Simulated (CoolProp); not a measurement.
The fluid at 293.15 K and 0.368 MPa expands adiabatically to 0.12 MPa with isentropic efficiency 0.7. The same conditions are run with several fluids, on thermodynamics alone (safety and materials aside).

Model: reference Helmholtz-energy equation of state of each fluid (propylene: Lemmon 2013; R1132(E): Akasaka 2024; R22: Kamei 1995; CHF3 (R23): Penoncello 2003; methane: Setzmann 1991), in CoolProp.

```json
[
 {"fluid": "propylene", "work (kJ/kg)": "40.2", "final temperature (K)": "(withheld)", "final density (kg/m³)": "(withheld)"},
 {"fluid": "R1132(E)", "work (kJ/kg)": "(withheld)", "final temperature (K)": "(withheld)", "final density (kg/m³)": "3.63"},
 {"fluid": "R22", "work (kJ/kg)": "19.3", "final temperature (K)": "(withheld)", "final density (kg/m³)": "5.00"},
 {"fluid": "CHF3 (R23)", "work (kJ/kg)": "24.2", "final temperature (K)": "255.5", "final density (kg/m³)": "(withheld)"},
 {"fluid": "methane", "work (kJ/kg)": "(withheld)", "final temperature (K)": "(withheld)", "final density (kg/m³)": "0.952"}
]
```

**Question.** Fill in the missing entries.

**Answer.** 
- propylene, final temperature (K): 261.3
- propylene, final density (kg/m³): 2.39
- R1132(E), work (kJ/kg): 26.5
- R1132(E), final temperature (K): 260.1
- R22, final temperature (K): 257.1
- CHF3 (R23), final density (kg/m³): 4.02
- methane, work (kJ/kg): 104
- methane, final temperature (K): 244.3
